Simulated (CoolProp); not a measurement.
The fluid at 354.54 K and 0.419 MPa is compressed adiabatically to 2.71 MPa with isentropic efficiency 0.8. The same conditions are run with several fluids, on thermodynamics alone (safety and materials aside).

Values from CoolProp's reference Helmholtz-energy equation of state of each fluid (propyne: Polt 1992; isobutene: Lemmon 2005; dry air: Lemmon 2000; R1234ze(Z): Akasaka 2019). The equations of Platzer and Polt are older, rougher fits. Blends and air are pseudo-pure fits.

| fluid | work (kJ/kg) | final temperature (K) | final density (kg/m³) |
|---|---|---|---|
| propyne | [?] | [?] | [?] |
| isobutene | 114 | [?] | [?] |
| dry air | 314 | 657.9 | [?] |
| R1234ze(Z) | 53.4 | [?] | [?] |

**Question.** Fill in the missing entries.

**Answer.** 
- propyne, work (kJ/kg): 179
- propyne, final temperature (K): 465.7
- propyne, final density (kg/m³): 31.5
- isobutene, final temperature (K): 434.8
- isobutene, final density (kg/m³): 55.7
- dry air, final density (kg/m³): 14.2
- R1234ze(Z), final temperature (K): 437.3
- R1234ze(Z), final density (kg/m³): 123
